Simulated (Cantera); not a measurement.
Feed: 1 mol CHF3, 0.12 mol HCl, 0.4 mol H2, held at 2848.15 K and 133 Pa.

Equilibrium computed with Cantera from the NASA thermochemical tables; the gas is ideal and each condensed phase is pure. Candidate condensed phases: C, C6H6, C7H8, C8H18; 118 gas species. Equilibrium is a limit: real reactors are often held back by kinetics, nucleation or transport.

Base state: HF 0.501, F 0.330, H 0.0493, C3 0.0424, Cl 0.0341, CF 0.0273, C 0.00829, C2 0.00418 (mole fractions); condensed: C(graphite).

Q: What changes in the equilibrium state with this change: temperature from 2848.15 K to 1000 K?

A: 
```csv
species,before,after
HF,0.501,0.812
CF4,2.32e-9,0.135
HCl,0.000349,0.0524
F,0.330,<1e-9
H,0.0493,<1e-9
C3,0.0424,<1e-9
CF,0.0273,<1e-9
Cl,0.0341,0.000260
C,0.00829,<1e-9
C2,0.00418,<1e-9
"C(graphite), mol",0.386,0.701
```
Gases not in the tables: C2F6 and larger saturated fluorocarbons.
